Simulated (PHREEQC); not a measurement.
PHREEQC input (ion-association model, phreeqc.dat):

```
SOLUTION 1
  temp 25
  units mol/kgw
  pH 7 charge
  Cl 0.001464
  N(-3) 0.0014
  S(6) 0.15
  Na 0.300064
END
```

Output (species under 1e-08 mol/kgw left out):

```
Initial solution 1.

-----------------------------Solution composition------------------------------

	Elements           Molality       Moles

	Cl                1.464e-03   1.464e-03
	N(-3)             1.400e-03   1.400e-03
	Na                3.001e-01   3.001e-01
	S(6)              1.500e-01   1.500e-01

----------------------------Description of solution----------------------------

                                       pH  =   6.557      Charge balance
                                       pe  =   4.000
    Specific Conductance (µS/cm,  25°C)  = 20449
                        Density (g/cm³)  =   1.01588
                               Volume (L)  =   1.00542
                        Activity of water  =   0.993
                 Ionic strength (mol/kgw)  =   3.800e-01
                       Mass of water (kg)  =   1.000e+00
                 Total alkalinity (eq/kg)  =   2.212e-17
                       Temperature (°C)  =  25.00
                  Electrical balance (eq)  =  -1.091e-14
 Percent error, 100*(Cat-|An|)/(Cat+|An|)  =  -0.00
                               Iterations  =   5
                                  Total H  = 1.110180e+02
                                  Total O  = 5.610622e+01

----------------------------Distribution of species----------------------------

                                               Log       Log       Log    mole V
   Species          Molality    Activity  Molality  Activity     Gamma  cm³/mol

   H+              3.582e-07   2.771e-07    -6.446    -6.557    -0.111      0.00
   OH-             5.539e-08   3.626e-08    -7.257    -7.441    -0.184     -3.14
   H2O             5.551e+01   9.929e-01     1.744    -0.003     0.000     18.07
Cl            1.464e-03
   Cl-             1.464e-03   9.790e-04    -2.834    -3.009    -0.175     18.61
N(-3)         1.400e-03
   NH4+            1.088e-03   6.730e-04    -2.963    -3.172    -0.209     18.34
   NH4SO4-         3.105e-04   2.269e-04    -3.508    -3.644    -0.136     39.08
   NH3             1.268e-06   1.384e-06    -5.897    -5.859     0.038     24.42
Na            3.001e-01
   Na+             2.646e-01   1.913e-01    -0.577    -0.718    -0.141     -0.73
   NaSO4-          3.544e-02   2.508e-02    -1.450    -1.601    -0.150     19.19
S(6)          1.500e-01
   SO4-2           1.142e-01   2.617e-02    -0.942    -1.582    -0.640     16.72
   NaSO4-          3.544e-02   2.508e-02    -1.450    -1.601    -0.150     19.19
   NH4SO4-         3.105e-04   2.269e-04    -3.508    -3.644    -0.136     39.08
   HSO4-           9.651e-07   7.051e-07    -6.015    -6.152    -0.136     40.80

------------------------------Saturation indices-------------------------------

  Phase               SI** log IAP   log K(298 K,   1 atm)

  H2(g)           -21.16    -24.26   -3.10  H2
  H2O(g)           -1.51     -0.00    1.50  H2O
  Halite           -5.30     -3.73    1.57  NaCl
  NH3(g)           -7.66     -5.86    1.80  NH3
  O2(g)           -40.96    -43.86   -2.89  O2

**For a gas, SI = log10(fugacity). Fugacity = pressure * phi / 1 atm.
  For ideal gases, phi = 1.
```

No solid was allowed to form. Rows of some solids may be left out of the saturation table. The pe isn't typed and stays at its default of 4, so the indices of metals, sulfur and redox gases mean little.
